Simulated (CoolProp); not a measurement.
The fluid at 293.15 K and 0.043 MPa flows at 1.7 m/s in a round tube of 4.6 mm bore and 0.25 µm roughness, fully developed (64/Re and Nu = 3.66 if laminar; Colebrook and Gnielinski if turbulent). The same conditions are run with several fluids, on thermodynamics alone (safety and materials aside).

Computed with CoolProp (reference Helmholtz-energy equation of state of each fluid (R152A: Outcalt 1996; R407C: Lemmon 2003; R236EA: Rui 2013; R1234ze(E): Thol 2016)). Blends and air are pseudo-pure fits.

Q: Rank R152A, R407C, R236EA, R1234ze(E) by Reynolds number, highest first.

A: R236EA (1980), R1234ze(E) (1310), R407C (995), R152A (841)

```csv
fluid,Darcy friction factor,pressure drop (Pa/m),heat-transfer coefficient (W/(m² K)),mass flow (kg/h)
R152A,0.0761,28.1,10.8,0.120
R407C,0.0643,30.9,10.2,0.156
R236EA,0.0323,27.6,11.2,0.277
R1234ze(E),0.0489,31.2,10.7,0.207
```

Transport values come from each fluid's own correlations; those of R152A, R236EA, R1234ze(E) are estimates that may be off by 10 % or more.
